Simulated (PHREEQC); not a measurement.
# Acid rinse or clean: an equilibrium model

A solution holds 130 mmol/kgw HNO3, 34 mmol/kgw ZnSO4 and 0.47 mmol/kgw MgCl2, at 15 °C. Closed to the air; pH follows from the charge balance.

Model: ion-association model, wateq4f.dat, run in PHREEQC.

**Question.** Give the saturation index SI = log(IAP/K) of Goslarite (ZnSO4:7H2O), Epsomite (MgSO4:7H2O), before anything precipitates. Which could form?

**Answer.** Goslarite -2.63; Epsomite -4.29. All of them are undersaturated. (pH 1.06.)
